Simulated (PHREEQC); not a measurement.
Part of a PHREEQC output (ion-association model, wateq4f.dat) (species under 1e-09 mol/kgw left out):

```
Initial solution 1.

-----------------------------Solution composition------------------------------

	Elements           Molality       Moles

	Cl                2.800e-02   2.800e-02
	N(5)              2.700e-02   2.700e-02
	Pb                1.400e-02   1.400e-02

----------------------------Description of solution----------------------------

                                       pH  =   1.640      Charge balance
                                       pe  =   4.000
                        Activity of water  =   0.998
                 Ionic strength (mol/kgw)  =   5.906e-02
                       Mass of water (kg)  =   1.000e+00
                 Total alkalinity (eq/kg)  =  -2.700e-02
                       Temperature (°C)  =  20.00
                  Electrical balance (eq)  =   4.275e-10
 Percent error, 100*(Cat-|An|)/(Cat+|An|)  =   0.00
                               Iterations  =   8
                                  Total H  = 1.110394e+02
                                  Total O  = 5.558722e+01

----------------------------Distribution of species----------------------------

                                               Log       Log       Log    mole V
   Species          Molality    Activity  Molality  Activity     Gamma  cm³/mol

   H+              2.700e-02   2.290e-02    -1.569    -1.640    -0.072      0.00
   H2O             5.551e+01   9.985e-01     1.744    -0.001     0.000     18.05
Cl            2.800e-02
   Cl-             2.445e-02   1.963e-02    -1.612    -1.707    -0.095     (0)
   PbCl+           3.361e-03   2.733e-03    -2.473    -2.563    -0.090     (0)
   PbCl2           9.225e-05   9.351e-05    -4.035    -4.029     0.006     (0)
   PbCl3-          1.739e-06   1.413e-06    -5.760    -5.850    -0.090     (0)
   PbCl4-2         2.924e-08   1.277e-08    -7.534    -7.894    -0.360     (0)
N(5)          2.700e-02
   NO3-            2.553e-02   2.032e-02    -1.593    -1.692    -0.099     (0)
   PbNO3+          1.466e-03   1.192e-03    -2.834    -2.924    -0.090     (0)
Pb            1.400e-02
   Pb+2            9.079e-03   3.966e-03    -2.042    -2.402    -0.360     (0)
   PbCl+           3.361e-03   2.733e-03    -2.473    -2.563    -0.090     (0)
   PbNO3+          1.466e-03   1.192e-03    -2.834    -2.924    -0.090     (0)
   PbCl2           9.225e-05   9.351e-05    -4.035    -4.029     0.006     (0)
   PbCl3-          1.739e-06   1.413e-06    -5.760    -5.850    -0.090     (0)
   PbCl4-2         2.924e-08   1.277e-08    -7.534    -7.894    -0.360     (0)
   PbOH+           4.148e-09   3.372e-09    -8.382    -8.472    -0.090     (0)
   Pb2OH+3         1.930e-09   2.994e-10    -8.714    -9.524    -0.809     (0)

------------------------------Saturation indices-------------------------------

  Phase               SI** log IAP   log K(293 K,   1 atm)

  Cotunnite        -0.98     -5.82   -4.84  PbCl2
  H2(g)           -11.28    -14.41   -3.13  H2
  H2O(g)           -1.64     -0.00    1.64  H2O
  Litharge        -12.05      0.88   12.92  PbO
  Massicot        -12.24      0.88   13.12  PbO
  Minium          -61.06     13.91   74.97  Pb3O4
  O2(g)           -62.35    -65.21   -2.85  O2
  Pb(OH)2          -7.45      0.88    8.32  Pb(OH)2
  Pb2O(OH)2       -24.44      1.76   26.20  PbO:Pb(OH)2
  Pb2O3           -48.00     13.04   61.04  Pb2O3
  PbMetal         -14.67    -10.40    4.26  Pb
  PbO:0.3H2O      -12.10      0.88   12.98  PbO:0.33H2O
  Plattnerite     -38.03     12.16   50.18  PbO2

**For a gas, SI = log10(fugacity). Fugacity = pressure * phi / 1 atm.
  For ideal gases, phi = 1.
```

Q: What share of the Pb does its main species hold, and what mean charge does dissolved Pb carry?

A: Pb+2 holds 65 % of the Pb; over all its species the charge per Pb is 1.64.

This is a speciation only: nothing precipitates in the calculation. Species that the database lacks are ignored. Rows of some solids may be left out of the saturation table. The pe isn't typed and stays at its default of 4, so the indices of metals, sulfur and redox gases mean little.
